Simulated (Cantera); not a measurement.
Standard-state values (1 bar) from the NASA 1993 polynomials, evaluated with Cantera. Values are per mole of reaction as written; species without (g) are pure solids or liquids, kept so even where they would boil at 1 bar.

5 OH(g) + 3 Ti → Ti3O5 + 5 H(g), with ΔH° = -1565.9 kJ and ΔS° = -307.7 J/K at 300 K.

How far is the shortcut ΔG° ≈ ΔH°(300 K) − T·ΔS°(300 K) from the full temperature-dependent value at 1273, 1298, 1323, 1348, 1373, 1398 K?


```json
[
 {"T (K)": "1273", "shortcut (kJ)": "-1174.2", "full (kJ)": "-1246.2", "difference (kJ)": "72.1", "difference in log10 K": "-2.96", "condensed phases": "Ti(β), Ti3O5(s)"},
 {"T (K)": "1298", "shortcut (kJ)": "-1166.5", "full (kJ)": "-1241.2", "difference (kJ)": "74.7", "difference in log10 K": "-3.01", "condensed phases": "Ti(β), Ti3O5(s)"},
 {"T (K)": "1323", "shortcut (kJ)": "-1158.8", "full (kJ)": "-1236.1", "difference (kJ)": "77.3", "difference in log10 K": "-3.05", "condensed phases": "Ti(β), Ti3O5(s)"},
 {"T (K)": "1348", "shortcut (kJ)": "-1151.1", "full (kJ)": "-1231.1", "difference (kJ)": "80.0", "difference in log10 K": "-3.10", "condensed phases": "Ti(β), Ti3O5(s)"},
 {"T (K)": "1373", "shortcut (kJ)": "-1143.4", "full (kJ)": "-1226.2", "difference (kJ)": "82.8", "difference in log10 K": "-3.15", "condensed phases": "Ti(β), Ti3O5(s)"},
 {"T (K)": "1398", "shortcut (kJ)": "-1135.7", "full (kJ)": "-1221.2", "difference (kJ)": "85.5", "difference in log10 K": "-3.20", "condensed phases": "Ti(β), Ti3O5(s)"}
]
```
The shortcut ignores heat capacities and the phase changes listed.
